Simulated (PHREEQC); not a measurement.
Part of a PHREEQC output (ion-association model, phreeqc.dat) (species under 1e-09 mol/kgw left out):

```
Initial solution 1.

-----------------------------Solution composition------------------------------

	Elements           Molality       Moles

	Ca                2.120e-03   2.120e-03
	Cl                1.060e-02   1.060e-02
	K                 2.120e-03   2.120e-03
	Mg                2.290e-03   2.290e-03
	Mn(2)             2.090e-04   2.090e-04
	Na                1.733e-02   1.733e-02  Charge balance
	Pb                3.730e-04   3.730e-04
	S(6)              1.020e-02   1.020e-02
	Zn                1.690e-04   1.690e-04

----------------------------Description of solution----------------------------

                                       pH  =   3.100
                                       pe  =  11.100
    Specific Conductance (µS/cm,  16°C)  = 2599
                        Density (g/cm³)  =   1.00077
                               Volume (L)  =   1.00130
                        Activity of water  =   0.999
                 Ionic strength (mol/kgw)  =   3.913e-02
                       Mass of water (kg)  =   1.000e+00
                 Total alkalinity (eq/kg)  =  -1.228e-03
                       Temperature (°C)  =  16.00
                  Electrical balance (eq)  =   4.870e-11
 Percent error, 100*(Cat-|An|)/(Cat+|An|)  =   0.00
                               Iterations  =   8
                                  Total H  = 1.110137e+02
                                  Total O  = 5.554702e+01

----------------------------Distribution of species----------------------------

                                               Log       Log       Log    mole V
   Species          Molality    Activity  Molality  Activity     Gamma  cm³/mol

   H+              9.179e-04   7.943e-04    -3.037    -3.100    -0.063      0.00
   H2O             5.551e+01   9.992e-01     1.744    -0.000     0.000     18.04
Ca            2.120e-03
   Ca+2            1.585e-03   8.054e-04    -2.800    -3.094    -0.294    -17.85
   CaSO4           5.322e-04   5.370e-04    -3.274    -3.270     0.004      7.11
   CaHSO4+         2.972e-06   2.489e-06    -5.527    -5.604    -0.077     (0)
Cl            1.060e-02
   Cl-             1.057e-02   8.794e-03    -1.976    -2.056    -0.080     17.87
   PbCl+           2.632e-05   2.204e-05    -4.580    -4.657    -0.077      7.67
   MnCl+           3.463e-06   2.913e-06    -5.461    -5.536    -0.075     -5.64
   ZnCl+           1.081e-06   9.011e-07    -5.966    -6.045    -0.079    -24.05
   PbCl2           3.620e-07   3.653e-07    -6.441    -6.437     0.004     34.14
   MnCl2           1.108e-08   1.118e-08    -7.955    -7.951     0.004     98.53
   ZnCl2           7.922e-09   7.994e-09    -8.101    -8.097     0.004    122.18
   PbCl3-          2.877e-09   2.409e-09    -8.541    -8.618    -0.077     64.83
K             2.120e-03
   K+              2.071e-03   1.721e-03    -2.684    -2.764    -0.080      8.81
   KSO4-           4.898e-05   4.134e-05    -4.310    -4.384    -0.074     33.96
Mg            2.290e-03
   Mg+2            1.658e-03   8.594e-04    -2.780    -3.066    -0.285    -21.06
   MgSO4           6.319e-04   6.377e-04    -3.199    -3.195     0.004      5.45
Mn(2)         2.090e-04
   Mn+2            1.573e-04   8.132e-05    -3.803    -4.090    -0.286    -19.15
   MnSO4           4.826e-05   4.870e-05    -4.316    -4.312     0.004     27.10
   MnCl+           3.463e-06   2.913e-06    -5.461    -5.536    -0.075     -5.64
   MnCl2           1.108e-08   1.118e-08    -7.955    -7.951     0.004     98.53
Na            1.733e-02
   Na+             1.701e-02   1.430e-02    -1.769    -1.845    -0.075     -1.78
   NaSO4-          3.218e-04   2.716e-04    -3.492    -3.566    -0.074     15.36
Pb            3.730e-04
   PbSO4           1.775e-04   1.791e-04    -3.751    -3.747     0.004     (0)
   Pb+2            1.611e-04   7.923e-05    -3.793    -4.101    -0.308    -15.03
   PbCl+           2.632e-05   2.204e-05    -4.580    -4.657    -0.077      7.67
   Pb(SO4)2-2      7.685e-06   3.778e-06    -5.114    -5.423    -0.308     (0)
   PbCl2           3.620e-07   3.653e-07    -6.441    -6.437     0.004     34.14
   PbCl3-          2.877e-09   2.409e-09    -8.541    -8.618    -0.077     64.83
   PbOH+           2.321e-09   1.943e-09    -8.634    -8.711    -0.077     (0)
S(6)          1.020e-02
   SO4-2           8.057e-03   4.020e-03    -2.094    -2.396    -0.302     13.66
   MgSO4           6.319e-04   6.377e-04    -3.199    -3.195     0.004      5.45
   CaSO4           5.322e-04   5.370e-04    -3.274    -3.270     0.004      7.11
   NaSO4-          3.218e-04   2.716e-04    -3.492    -3.566    -0.074     15.36
   HSO4-           3.069e-04   2.570e-04    -3.513    -3.590    -0.077     39.69
   PbSO4           1.775e-04   1.791e-04    -3.751    -3.747     0.004     (0)
   ZnSO4           4.984e-05   5.029e-05    -4.302    -4.299     0.004     23.37
   KSO4-           4.898e-05   4.134e-05    -4.310    -4.384    -0.074     33.96
   MnSO4           4.826e-05   4.870e-05    -4.316    -4.312     0.004     27.10
   Pb(SO4)2-2      7.685e-06   3.778e-06    -5.114    -5.423    -0.308     (0)
   Zn(SO4)2-2      3.590e-06   1.765e-06    -5.445    -5.753    -0.308    -20.87
   CaHSO4+         2.972e-06   2.489e-06    -5.527    -5.604    -0.077     (0)
Zn            1.690e-04
   Zn+2            1.145e-04   5.732e-05    -3.941    -4.242    -0.300    -24.30
   ZnSO4           4.984e-05   5.029e-05    -4.302    -4.299     0.004     23.37
   Zn(SO4)2-2      3.590e-06   1.765e-06    -5.445    -5.753    -0.308    -20.87
   ZnCl+           1.081e-06   9.011e-07    -5.966    -6.045    -0.079    -24.05
   ZnCl2           7.922e-09   7.994e-09    -8.101    -8.097     0.004    122.18

------------------------------Saturation indices-------------------------------

  Phase               SI** log IAP   log K(289 K,   1 atm)

  Anglesite         1.34     -6.50   -7.84  PbSO4
  Gypsum           -0.91     -5.49   -4.58  CaSO4:2H2O
  H2(g)           -28.43    -31.51   -3.08  H2
  H2O(g)           -1.74     -0.00    1.74  H2O
  Halite           -5.46     -3.90    1.56  NaCl
  Hausmannite     -28.60     34.73   63.33  Mn3O4
  Manganite        -9.03     16.31   25.34  MnOOH
  O2(g)           -29.53    -32.36   -2.82  O2
  Pb(OH)2          -6.37      2.10    8.47  Pb(OH)2
  Pyrochroite     -13.09      2.11   15.20  Mn(OH)2
  Pyrolusite      -12.36     30.51   42.87  MnO2:H2O
  Sylvite          -5.67     -4.82    0.85  KCl
  Zn(OH)2(e)       -9.54      1.96   11.50  Zn(OH)2

**For a gas, SI = log10(fugacity). Fugacity = pressure * phi / 1 atm.
  For ideal gases, phi = 1.
```

### Question
What share of the Ca does its main species hold, and what mean charge does dissolved Ca carry?

### Answer
Ca+2 holds 75 % of the Ca; over all its species the charge per Ca is 1.50.

This is a speciation only: nothing precipitates in the calculation. The solution is supersaturated, for example in Anglesite, so a real one may precipitate; this is no full list. Rows of some solids may be left out of the saturation table. Solids whose constants lack an enthalpy keep their 25 °C log K in the table.
